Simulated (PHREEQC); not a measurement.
2.8 mol of Pyrite (FeS2) reacts with 1 kg of water holding 0.0051 mol/kgw Na2CO3 and 0.00019 mol/kgw Na2SO4 at 25 °C by the database's rate law, with log area 0.2 (m² per mol), exponents 0.67, 0.5 (O2) and -0.11 (H+). O2 is buffered at 0.21 atm. CO2 from the air is kept out. Precipitation was switched off in this run.

Base run: PHREEQC, ion-association model, phreeqc.dat. Each further column changes one thing. The table gives pH.

| time (s) | base | surface area ten times larger |
|---|---|---|
| 900 | 10.84 | 10.76 |
| 2260 | 10.83 | 10.62 |
| 3580 | 10.82 | 10.48 |
| 9000 | 10.76 | 9.99 |
| 22600 | 10.62 | 8.24 |
| 35800 | 10.48 | 7.04 |
| 90000 | 9.99 | 5.82 |
| 226000 | 8.24 | 3.81 |
| 358000 | 7.04 | 3.46 |
| 900000 | 5.82 | 2.78 |

In at least one series the solution becomes supersaturated in solids that the run did not let form, among them Goethite.
